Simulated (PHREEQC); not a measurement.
Part of a PHREEQC output (ion-association model, wateq4f.dat) (species under 1e-09 mol/kgw left out):

```
Initial solution 1.

-----------------------------Solution composition------------------------------

	Elements           Molality       Moles

	Cl                4.600e-03   4.600e-03
	F                 1.450e-04   1.450e-04
	Mg                2.300e-03   2.300e-03
	Na                1.450e-04   1.450e-04

----------------------------Description of solution----------------------------

                                       pH  =   6.930      Charge balance
                                       pe  =   4.000
                        Activity of water  =   1.000
                 Ionic strength (mol/kgw)  =   7.017e-03
                       Mass of water (kg)  =   1.000e+00
                 Total alkalinity (eq/kg)  =   1.163e-18
                       Temperature (°C)  =  25.00
                  Electrical balance (eq)  =   1.665e-13
 Percent error, 100*(Cat-|An|)/(Cat+|An|)  =   0.00
                               Iterations  =   4
                                  Total H  = 1.110124e+02
                                  Total O  = 5.550622e+01

----------------------------Distribution of species----------------------------

                                               Log       Log       Log    mole V
   Species          Molality    Activity  Molality  Activity     Gamma  cm³/mol

   H+              1.270e-07   1.174e-07    -6.896    -6.930    -0.034      0.00
   OH-             9.328e-08   8.527e-08    -7.030    -7.069    -0.039     (0)
   H2O             5.551e+01   9.999e-01     1.744    -0.000     0.000     18.07
Cl            4.600e-03
   Cl-             4.600e-03   4.206e-03    -2.337    -2.376    -0.039     (0)
F             1.450e-04
   F-              1.309e-04   1.197e-04    -3.883    -3.922    -0.039     (0)
   MgF+            1.406e-05   1.288e-05    -4.852    -4.890    -0.038     (0)
   HF              2.103e-08   2.107e-08    -7.677    -7.676     0.001     (0)
   NaF             9.134e-09   9.149e-09    -8.039    -8.039     0.001     (0)
Mg            2.300e-03
   Mg+2            2.286e-03   1.629e-03    -2.641    -2.788    -0.147     (0)
   MgF+            1.406e-05   1.288e-05    -4.852    -4.890    -0.038     (0)
   MgOH+           5.478e-08   5.039e-08    -7.261    -7.298    -0.036     (0)
Na            1.450e-04
   Na+             1.450e-04   1.329e-04    -3.839    -3.877    -0.038     (0)
   NaF             9.134e-09   9.149e-09    -8.039    -8.039     0.001     (0)

------------------------------Saturation indices-------------------------------

  Phase               SI** log IAP   log K(298 K,   1 atm)

  Brucite          -5.77     11.07   16.84  Mg(OH)2
  H2(g)           -21.86    -25.01   -3.15  H2
  H2O(g)           -1.51     -0.00    1.51  H2O
  Halite           -7.83     -6.25    1.58  NaCl
  O2(g)           -39.47    -42.36   -2.89  O2

**For a gas, SI = log10(fugacity). Fugacity = pressure * phi / 1 atm.
  For ideal gases, phi = 1.
```

Task: What share of the F does its main species hold, and what mean charge does dissolved F carry?

Result: F- holds 90 % of the F; over all its species the charge per F is -0.81.

This is a speciation only: nothing precipitates in the calculation. Species that the database lacks are ignored. Rows of some solids may be left out of the saturation table. The pe isn't typed and stays at its default of 4, so the indices of metals, sulfur and redox gases mean little.
